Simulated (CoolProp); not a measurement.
The fluid at 298.15 K and 0.0728 MPa is compressed adiabatically to 0.565 MPa with isentropic efficiency 1. The same conditions are run with several fluids, on thermodynamics alone (safety and materials aside).

Computed with CoolProp (reference Helmholtz-energy equation of state of each fluid (R11: Jacobsen 1992; R142b: Lemmon 2006; vinyl chloride: Thol 2022; R1234yf: Lemmon 2022; nitrogen: Span 2000)).

Task: Rank R11, R142b, vinyl chloride, R1234yf, nitrogen by work (kJ/kg), highest first.

Result: nitrogen (246), vinyl chloride (92.6), R142b (53.8), R1234yf (46.7), R11 (39.1)

```csv
fluid,final temperature (K),final density (kg/m³)
R11,372.7,27.8
R142b,365.7,20.2
vinyl chloride,400.9,11.0
R1234yf,353.3,23.6
nitrogen,533.4,3.56
```
